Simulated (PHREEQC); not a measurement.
PHREEQC input (ion-association model, wateq4f.dat):

```
SOLUTION 1
  temp 67
  units mol/kgw
  pH 7 charge
  S(6) 0.22
  Ni 0.22
  C(4) 0.0061
END
```

Output (species under 1e-10 mol/kgw left out):

```
Initial solution 1.

-----------------------------Solution composition------------------------------

	Elements           Molality       Moles

	C(4)              6.100e-03   6.100e-03
	Ni                2.200e-01   2.200e-01
	S(6)              2.200e-01   2.200e-01

----------------------------Description of solution----------------------------

                                       pH  =   4.328      Charge balance
                                       pe  =   4.000
                        Activity of water  =   0.994
                 Ionic strength (mol/kgw)  =   3.926e-01
                       Mass of water (kg)  =   1.000e+00
                 Total alkalinity (eq/kg)  =  -2.791e-17
                       Total CO2 (mol/kg)  =   6.100e-03
                       Temperature (°C)  =  67.00
                  Electrical balance (eq)  =   1.998e-15
 Percent error, 100*(Cat-|An|)/(Cat+|An|)  =   0.00
                               Iterations  =  16
                                  Total H  = 1.110133e+02
                                  Total O  = 5.639885e+01

----------------------------Distribution of species----------------------------

                                               Log       Log       Log    mole V
   Species          Molality    Activity  Molality  Activity     Gamma  cm³/mol

   H+              6.196e-05   4.700e-05    -4.208    -4.328    -0.120      0.00
   OH-             4.463e-09   2.816e-09    -8.350    -8.550    -0.200     (0)
   H2O             5.551e+01   9.945e-01     1.744    -0.002     0.000     18.39
C(4)          6.100e-03
   CO2             5.669e-03   6.205e-03    -2.247    -2.207     0.039     (0)
   NiHCO3+         3.187e-04   2.265e-04    -3.497    -3.645    -0.148     (0)
   HCO3-           9.532e-05   6.555e-05    -4.021    -4.183    -0.163     (0)
   NiCO3           1.747e-05   1.913e-05    -4.758    -4.718     0.039     (0)
   CO3-2           4.609e-10   1.031e-10    -9.336    -9.987    -0.650     (0)
Ni            2.200e-01
   NiSO4           1.212e-01   1.327e-01    -0.917    -0.877     0.039     (0)
   Ni+2            9.806e-02   2.503e-02    -1.008    -1.601    -0.593     (0)
   Ni(SO4)2-2      4.026e-04   1.028e-04    -3.395    -3.988    -0.593     (0)
   NiHCO3+         3.187e-04   2.265e-04    -3.497    -3.645    -0.148     (0)
   NiCO3           1.747e-05   1.913e-05    -4.758    -4.718     0.039     (0)
   NiOH+           1.369e-06   9.730e-07    -5.864    -6.012    -0.148     (0)
S(6)          2.200e-01
   NiSO4           1.212e-01   1.327e-01    -0.917    -0.877     0.039     (0)
   SO4-2           9.761e-02   1.980e-02    -1.011    -1.703    -0.693     (0)
   Ni(SO4)2-2      4.026e-04   1.028e-04    -3.395    -3.988    -0.593     (0)
   HSO4-           3.883e-04   2.575e-04    -3.411    -3.589    -0.178     (0)

------------------------------Saturation indices-------------------------------

  Phase               SI** log IAP   log K(340 K,   1 atm)

  Bunsenite        -3.23      7.05   10.29  NiO
  CO2(g)           -0.38     -2.21   -1.83  CO2
  H2(g)           -16.66    -19.97   -3.31  H2
  H2O(g)           -0.56     -0.00    0.56  H2O
  Morenosite       -1.23     -3.32   -2.09  NiSO4:7H2O
  Ni(OH)2          -6.51      7.05   13.56  Ni(OH)2
  Ni4(OH)6SO4     -14.16     17.84   32.00  Ni4(OH)6SO4
  O2(g)           -37.49    -40.57   -3.08  O2
  Retgersite       -1.38     -3.32   -1.94  NiSO4:6H2O

**For a gas, SI = log10(fugacity). Fugacity = pressure * phi / 1 atm.
  For ideal gases, phi = 1.
```

Precipitation was switched off in this run. Species that the database lacks are ignored. Constants without temperature data keep their 25 °C values here. Rows of some solids may be left out of the saturation table. The pe isn't typed and stays at its default of 4, so the indices of metals, sulfur and redox gases mean little. Solids whose constants lack an enthalpy keep their 25 °C log K in the table.
